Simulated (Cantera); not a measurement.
Mixture: C₂H₄ : O₂ : N₂ = 1 : 6.98 : 26.2 (molar parts), equivalence ratio 0.43, at 750 Torr, adiabatic and at constant volume. Ignition delay is the time to a rise of 400 K.

Detailed kinetics in Cantera: GRI-Mech 3.0 (53 species, 325 reactions). GRI-Mech 3.0 was tuned for natural gas; its chemistry of ethylene as a main component is partial and can be far from experiment.

### Question
What does this change do: O2 6.98 to 4.9 parts?

### Answer
```json
[
 {"quantity": "delay at 1200 K", "before": "0.333 ms", "after": "0.401 ms"},
 {"quantity": "delay at 1300 K", "before": "0.122 ms", "after": "0.134 ms"},
 {"quantity": "delay at 1400 K", "before": "66.6 µs", "after": "71.9 µs"},
 {"quantity": "delay at 1500 K", "before": "42.4 µs", "after": "45.4 µs"},
 {"quantity": "delay at 1600 K", "before": "29.2 µs", "after": "31.2 µs"},
 {"quantity": "delay at 1700 K", "before": "21.3 µs", "after": "22.7 µs"},
 {"quantity": "delay at 1800 K", "before": "16.0 µs", "after": "17.2 µs"},
 {"quantity": "apparent activation energy between 1600 and 1800 K", "before": "72 kJ/mol", "after": "72 kJ/mol"}
]
```
